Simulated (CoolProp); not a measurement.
A single-stage vapour-compression cycle with the fluid: evaporating at 225.15 K (dew point), condensing at 269.15 K (bubble point), superheat 8 K, subcooling 2 K, compressor efficiency 0.8, no pressure losses. The same conditions are run with several fluids, on thermodynamics alone (safety and materials aside).

Values from CoolProp's reference Helmholtz-energy equation of state of each fluid (ethylene: Smukala 2000; 1-butene: Lemmon 2005; R124: de Vries 1995; R13: Platzer 1990; R227EA: Lemmon 2016; R125: Lemmon 2005). The equations of Platzer and Polt are older, rougher fits.

| fluid | cooling COP | pressure ratio | discharge temperature (K) | refrigerating effect (kJ/kg) | volumetric capacity (kJ/m³) |
|---|---|---|---|---|---|
| ethylene | 2.66 | 3.30 | 318.2 | 258 | 5020 |
| 1-butene | 3.56 | 7.91 | 305.5 | 351 | 144 |
| R124 | 3.51 | 8.36 | 296.1 | 143 | 170 |
| R13 | 3.03 | 3.94 | 298.4 | 91.7 | 2480 |
| R227EA | 3.36 | 8.23 | 279.6 | 106 | 191 |
| R125 | 3.33 | 5.79 | 290.4 | 121 | 789 |
